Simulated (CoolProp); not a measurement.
CF3OCH3 (HFE-143m) at several states: density (kg/m³) from the reference equation and from simpler models built on Tc = 377.9 K, pc = 36.45 bar, ω = 0.289; each cubic takes its own stable root.

The numbers come from the reference Helmholtz-energy equation of state, Akasaka 2012 in CoolProp.

```tsv
T (K)	p (bar)	phase	reference
340.4	0.677	gas	2.417
357	72	liquid	925.2
327.6	72	liquid	1035
399.4	1.17	gas	3.560
265.4	69.6	liquid	1214
```

Task: How far does each simpler model (Redlich-Kwong, Soave-Redlich-Kwong, Peng-Robinson) lie from the reference over these 5 states: mean and median of the absolute difference, and the worst?

Result: 
- Redlich-Kwong: mean 11.4 %, median 18.0 %, worst -19.8 % at 357 K and 72 bar
- Soave-Redlich-Kwong: mean 9.9 %, median 15.1 %, worst -18.0 % at 357 K and 72 bar
- Peng-Robinson: mean 3.6 %, median 4.2 %, worst -8.0 % at 357 K and 72 bar
